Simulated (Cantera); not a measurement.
An isothermal, constant-pressure homogeneous reactor starts with CH4 : O2 : N2 = 0.0074 : 0.0021 : 1 (molar parts), at 1425 K and 170000 Pa.

Model: GRI-Mech 3.0 (53 species, 325 reactions), integrated in Cantera. GRI-Mech 3.0 stops at C3 and has no aromatics, soot or wall deposition, so with more carbon than oxygen in the feed, carbon stays in small species such as C2H2 where larger ones or solid carbon would form.

One state of this run: x CH4 = 0.00338; x O2 = 7.89e-5; x HCN = 1.66e-8; x NO = 1.85e-9; x CH2O = 2.77e-7; x H2 = 0.00423; x H2O2 = 1.34e-11. x: mole fraction; the columns are a selection and need not sum to one.

Task: Which value of t (s) does it belong to?
(A) 0.796
(B) 2.00e-6
(C) 0.126
(D) 0.00317

Result: A, 0.796
